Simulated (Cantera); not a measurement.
Source: NASA polynomial tables (part measured, part estimated), evaluated in Cantera. Values are per mole of reaction as written; species without (g) are pure solids or liquids, kept so even where they would boil at 1 bar.

Task: Between 623 and 2223 K, where is each reaction favourable under standard conditions?
- 10 OH(g) + 2 Nb ⇌ 5 H2O(g) + Nb2O5

Result: 
- 10 OH(g) + 2 Nb ⇌ 5 H2O(g) + Nb2O5: ΔG° is -2981 kJ at 623 K and -1673 kJ at 2223 K; it stays negative (K > 1). ΔH° is -3343 kJ and ΔS° -751 J/K at 2223 K.
